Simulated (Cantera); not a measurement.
A closed system holds: 1 mol TEOS, 0.17 mol N₂O, 0.4 mol H₂, 0.18 mol H₂O.

Cantera equilibrium calculation (NASA polynomials, part measured and part estimated; ideal gas, pure solids and liquids). Candidate condensed phases: C, C₆H₆, C₇H₈, C₈H₁₈, H₂O, Si, SiC, SiO₂, Si₂N₂O, Si₃N₄; 151 gas species. The feed counts by its element totals alone. Mutual solubility and eutectic melting of coexisting phases are not modelled. The tables hold silica as quartz up to 1696 K and as liquid above; real silica turns to tridymite and cristobalite and melts near 1996 K. Gases not in the tables: Si(OH)₄. Rates play no part.

What condenses at these points (T in K, P in Pa): (1925, 5); (1425, 11000); (1025, 3700); (1825, 1200); (1225, 15); (1225, 45); (1225, 410); (1825, 33000)?


```csv
T (K),P in Pa,condensed phases,Si condensed (%)
1925,5,C + SiC,71.8
1425,11000,C + SiO₂ + Si₂N₂O,100.0
1025,3700,C + SiO₂,100.0
1825,1200,C + SiC,97.4
1225,15,C + SiC + Si₂N₂O,99.8
1225,45,C + SiC + SiO₂ + Si₂N₂O,99.9
1225,410,C + SiO₂,100.0
1825,33000,C + SiC,97.4
```
